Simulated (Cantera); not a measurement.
Reactions in the system B-F-N

Standard-state values (1 bar) from the NASA 1993 polynomials, evaluated with Cantera. Values are per mole of reaction as written; species without (g) are pure solids or liquids, kept so even where they would boil at 1 bar.

N2(g) + 2 BF3(g) ⇌ 6 F(g) + 2 BN

```tsv
T (K)	ΔH° (kJ)	ΔS° (J/K)	ΔG° (kJ)	log10 K
1225	2278.8	334.8	1868.7	-79.68
1250	2279.6	335.4	1860.3	-77.74
1275	2280.4	336.0	1851.9	-75.87
1300	2281.1	336.6	1843.5	-74.07
1325	2281.9	337.2	1835.1	-72.34
1350	2282.6	337.8	1826.7	-70.68
1375	2283.4	338.3	1818.2	-69.07
```

BF3(g) + 2 N(g) ⇌ NF3(g) + BN

```tsv
T (K)	ΔH° (kJ)	ΔS° (J/K)	ΔG° (kJ)	log10 K
1225	-191.6	-288.7	162.0	-6.91
1250	-191.3	-288.5	169.2	-7.07
1275	-191.1	-288.3	176.5	-7.23
1300	-190.9	-288.1	183.7	-7.38
1325	-190.6	-287.9	190.9	-7.52
1350	-190.3	-287.7	198.1	-7.66
1375	-190.1	-287.5	205.2	-7.80
```

2 NF3(g) + 2 B ⇌ 2 BN + 3 F2(g)

```csv
T (K),ΔH° (kJ),ΔS° (J/K),ΔG° (kJ),log10 K
1225,-246.9,93.6,-361.5,15.41
1250,-247.1,93.4,-363.8,15.20
1275,-247.4,93.1,-366.2,15.00
1300,-247.6,92.9,-368.5,14.81
1325,-247.9,92.7,-370.8,14.62
1350,-248.2,92.6,-373.1,14.44
1375,-248.4,92.4,-375.4,14.26
```

BF3(g) + N2(g) ⇌ BN + NF3(g)

```csv
T (K),ΔH° (kJ),ΔS° (J/K),ΔG° (kJ),log10 K
1225,763.4,-158.2,957.2,-40.81
1250,763.8,-157.9,961.1,-40.16
1275,764.2,-157.5,965.1,-39.54
1300,764.7,-157.2,969.0,-38.94
1325,765.1,-156.9,972.9,-38.36
1350,765.6,-156.5,976.9,-37.80
1375,766.0,-156.2,980.8,-37.26
```
